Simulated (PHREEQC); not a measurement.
# Hard or scaling water (model solution)

Make-up at 25 °C: 0.14 mol/kgw SrCl2, 0.016 mol/kgw Na2SO4 and 0.00012 mol/kgw MgSO4. Closed to the air; pH follows from the charge balance.

All values are PHREEQC results (ion-association model, phreeqc.dat), not measurements.

This is a speciation only: nothing precipitates in the calculation.

Estimate the ionic strength, specific conductance, density.

ionic strength 0.432 mol/kgw; specific conductance 25400 µS/cm; density 1.018 g/cm³.

In which forms is Mg present?

Mg+2 91 %, MgSO4 8.5 % of the Mg.

The solution is supersaturated, for example in Celestite, so a real one may precipitate; this is no full list.
